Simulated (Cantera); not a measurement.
A perfectly stirred reactor is fed with 64.5 % CH₄, 27.7 % CO₂, 7.74 % N₂, at 750 Torr; it is held at 1600 K, and followed from long to short residence time.

Model: GRI-Mech 3.0 (53 species, 325 reactions), integrated in Cantera. GRI-Mech 3.0 stops at C3 and has no aromatics, soot or wall deposition, so with more carbon than oxygen in the feed, carbon stays in small species such as C2H2 where larger ones or solid carbon would form.

One state of this run: x CH₄ = 0.594; x CO₂ = 0.270; x O = <1e-12; x CH₂O = 7.83e-6; x CH₃ = 0.000794; x H₂O = 0.00118. x: mole fraction; the columns are a selection and need not sum to one.

Task: Which value of τ (s) does it belong to?
A. 0.010
B. 1.2
C. 0.0039
D. 0.026

Result: C, 0.0039
